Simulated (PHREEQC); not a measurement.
Dissolve 0.028 mol NiSO4, 0.06 mol NaCl and 0.044 mol MnSO4 per kg of water at 25 °C. Closed to the air; pH follows from the charge balance.

Model: ion-association model, wateq4f.dat, run in PHREEQC.

### Question
Give the saturation index SI = log(IAP/K) of Halite (NaCl), Morenosite (NiSO4:7H2O), Pyrochroite (Mn(OH)2), Mirabilite (Na2SO4:10H2O), Ni(OH)2 (Ni(OH)2), before anything precipitates. Which could form?

### Answer
Halite -4.36; Morenosite -1.89; Pyrochroite -4.93; Mirabilite -3.60; Ni(OH)2 -0.74. All of them are undersaturated. (pH 6.18.)

A positive SI says that a solid can form, not how fast.
